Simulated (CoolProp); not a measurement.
A single-stage vapour-compression cycle with the fluid: evaporating at 197.15 K (dew point), condensing at 228.15 K (bubble point), superheat 5 K, subcooling 8 K, compressor efficiency 0.75, no pressure losses. The same conditions are run with several fluids, on thermodynamics alone (safety and materials aside).

Model: reference Helmholtz-energy equation of state of each fluid (hydrogen chloride: Thol 2018; R115: Lemmon 2016; C2F6 (R116): Lemmon 2006; CH3F (R41): Lemmon 2006; chlorine: Thol 2021; CHF3 (R23): Penoncello 2003), in CoolProp.

Q: Rank hydrogen chloride, R115, C2F6 (R116), CH3F (R41), chlorine, CHF3 (R23) by cooling COP, highest first.

A: R115 (4.47), C2F6 (R116) (4.33), CHF3 (R23) (4.24), CH3F (R41) (4.18), hydrogen chloride (4.09), chlorine (4.06)

| fluid | pressure ratio | discharge temperature (K) | refrigerating effect (kJ/kg) | volumetric capacity (kJ/m³) |
|---|---|---|---|---|
| hydrogen chloride | 3.88 | 325.2 | 399 | 1480 |
| R115 | 5.72 | 247.7 | 120 | 152 |
| C2F6 (R116) | 3.97 | 242.0 | 96.6 | 940 |
| CH3F (R41) | 4.12 | 304.0 | 442 | 1070 |
| chlorine | 6.01 | 354.2 | 290 | 124 |
| CHF3 (R23) | 4.12 | 281.1 | 208 | 1290 |
